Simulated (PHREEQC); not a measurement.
PHREEQC input (ion-association model, wateq4f.dat):

```
SOLUTION 1
  temp 25
  units mol/kgw
  pH 7 charge
  K 7.68e-05
  Al 0.0011
  Na 0.0011
  C(4) 1.4e-06
END
```

Output (species under 1e-08 mol/kgw left out):

```
Initial solution 1.

-----------------------------Solution composition------------------------------

	Elements           Molality       Moles

	Al                1.100e-03   1.100e-03
	C(4)              1.400e-06   1.400e-06
	K                 7.680e-05   7.680e-05
	Na                1.100e-03   1.100e-03

----------------------------Description of solution----------------------------

                                       pH  =   9.858      Charge balance
                                       pe  =   4.000
                        Activity of water  =   1.000
                 Ionic strength (mol/kgw)  =   1.177e-03
                       Mass of water (kg)  =   1.000e+00
                 Total alkalinity (eq/kg)  =   4.477e-03
                       Total CO2 (mol/kg)  =   1.400e-06
                       Temperature (°C)  =  25.00
                  Electrical balance (eq)  =  -3.903e-15
 Percent error, 100*(Cat-|An|)/(Cat+|An|)  =  -0.00
                               Iterations  =   9
                                  Total H  = 1.110169e+02
                                  Total O  = 5.551070e+01

----------------------------Distribution of species----------------------------

                                               Log       Log       Log    mole V
   Species          Molality    Activity  Molality  Activity     Gamma  cm³/mol

   OH-             7.509e-05   7.223e-05    -4.124    -4.141    -0.017     (0)
   H2O             5.551e+01   1.000e+00     1.744    -0.000     0.000     18.07
Al            1.100e-03
   Al(OH)4-        1.100e-03   1.059e-03    -2.959    -2.975    -0.017     (0)
   Al(OH)3         7.782e-08   7.784e-08    -7.109    -7.109     0.000     (0)
C(4)          1.400e-06
   HCO3-           1.010e-06   9.719e-07    -5.996    -6.012    -0.016     (0)
   CO3-2           3.829e-07   3.289e-07    -6.417    -6.483    -0.066     (0)
K             7.680e-05
   K+              7.680e-05   7.388e-05    -4.115    -4.131    -0.017     (0)
Na            1.100e-03
   Na+             1.100e-03   1.059e-03    -2.959    -2.975    -0.017     (0)

------------------------------Saturation indices-------------------------------

  Phase               SI** log IAP   log K(298 K,   1 atm)

  Al(OH)3(a)       -0.97      9.83   10.80  Al(OH)3
  Boehmite          1.25      9.83    8.58  AlOOH
  CO2(g)           -8.05     -9.52   -1.47  CO2
  Diaspore          2.95      9.83    6.88  AlOOH
  Gibbsite          1.72      9.83    8.11  Al(OH)3
  H2(g)           -27.72    -30.87   -3.15  H2
  H2O(g)           -1.51     -0.00    1.51  H2O
  Nahcolite        -8.44     -8.99   -0.55  NaHCO3
  Natron          -11.12    -12.43   -1.31  Na2CO3:10H2O
  O2(g)           -27.75    -30.65   -2.89  O2
  Thermonatrite   -12.56    -12.43    0.12  Na2CO3:H2O
  Trona           -20.63    -21.42   -0.80  NaHCO3:Na2CO3:2H2O

**For a gas, SI = log10(fugacity). Fugacity = pressure * phi / 1 atm.
  For ideal gases, phi = 1.
```

This is a speciation only: nothing precipitates in the calculation. Saturation is exceeded, for instance for Boehmite (slow to form), Gibbsite (slow to form); the values hold only as long as no solid forms. Rows of some solids may be left out of the saturation table. The pe isn't typed and stays at its default of 4, so the indices of metals, sulfur and redox gases mean little.
